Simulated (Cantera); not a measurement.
Input (Python, Cantera):

```python
import numpy as np
import cantera as ct

gas = ct.Solution("gri30.yaml")
gas.TPX = 1273, 101325, {'C2H4': 0.0042, 'O2': 0.014, 'N2': 1}
reactor = ct.IdealGasConstPressureReactor(gas, energy="off", clone=False)
net = ct.ReactorNet([reactor])
net.rtol, net.atol = 1e-08, 1e-18
show = ['C2H4', 'O2', 'H', 'CH4', 'H2O2']
times = np.geomspace(0.0004, 200, 13)

steps = ct.SolutionArray(gas, extra=["t"])
rows = []
print(f"{'t/s':>10s}{'T/K':>9s}{'P/Pa':>11s}" + "".join(f"{s:>11s}" for s in show))
for t in times:
    while net.time < t:
        t_next = net.step()
        steps.append(gas.state, t=t_next)
    rows.append([np.interp(t, steps.t, y) for y in (steps.T, steps.P, *steps(*show).X.T)])
    print(f"{t:10.3e}{rows[-1][0]:9.1f}{rows[-1][1]:11.4g}" + "".join(f"{x:11.3e}" for x in rows[-1][2:]))
rate = np.gradient(steps.T, steps.t)
print("integrator steps:", len(steps.t))
if steps.T.max() > steps.T[0] + 200:
    print(f"time of steepest temperature rise: {steps.t[rate.argmax()]:.4e} s")
gas.TPX = 1273, 101325, {'C2H4': 0.0042, 'O2': 0.014, 'N2': 1}
gas.equilibrate("TP")
print(f"equilibrium (TP): T = {gas.T:.1f} K  " + "  ".join(f"{s} {gas[s].X[0]:.3e}" for s in show))
```

Output:

```
       t/s      T/K       P/Pa       C2H4         O2          H        CH4       H2O2
 4.000e-04   1273.0  1.013e+05  4.122e-03  1.375e-02  8.373e-07  1.481e-08  4.222e-10
 1.194e-03   1273.0  1.013e+05  1.165e-04  6.724e-03  3.097e-04  1.957e-04  1.064e-07
 3.564e-03   1273.0  1.013e+05  2.091e-22  2.850e-03  4.832e-04  1.843e-14  1.281e-07
 1.064e-02   1273.0  1.013e+05  3.118e-21  1.739e-03  8.698e-05  1.155e-16  6.886e-08
 3.175e-02   1273.0  1.013e+05  1.958e-25  1.440e-03  8.071e-06  2.492e-20  2.018e-08
 9.476e-02   1273.0  1.013e+05 -1.953e-33  1.382e-03  5.202e-07 -3.780e-23  3.920e-09
 2.828e-01   1273.0  1.013e+05  6.134e-34  1.374e-03  3.090e-08  7.601e-22  6.748e-10
 8.442e-01   1273.0  1.013e+05  2.597e-30  1.374e-03  2.454e-09 -1.210e-19  1.349e-10
 2.520e+00   1273.0  1.013e+05 -1.063e-28  1.374e-03  3.548e-10  5.865e-19  3.826e-11
 7.521e+00   1273.0  1.013e+05  5.464e-34  1.374e-03  1.002e-10 -2.357e-23  1.631e-11
 2.245e+01   1273.0  1.013e+05 -1.217e-37  1.374e-03  7.775e-11 -9.316e-26  1.369e-11
 6.701e+01   1273.0  1.013e+05  7.817e-39  1.374e-03  7.761e-11  1.399e-28  1.367e-11
 2.000e+02   1273.0  1.013e+05  7.160e-40  1.374e-03  7.761e-11  5.356e-29  1.367e-11
integrator steps: 2643
equilibrium (TP): T = 1273.0 K  C2H4 2.501e-53  O2 1.360e-03  H 7.781e-11  CH4 4.504e-34  H2O2 1.360e-11
```

Cantera simulation using GRI-Mech 3.0 (53 species, 325 reactions); the numbers are that mechanism's predictions, not measurements. GRI-Mech 3.0 was tuned for natural gas; its chemistry of ethylene as a main component is partial and can be far from experiment.
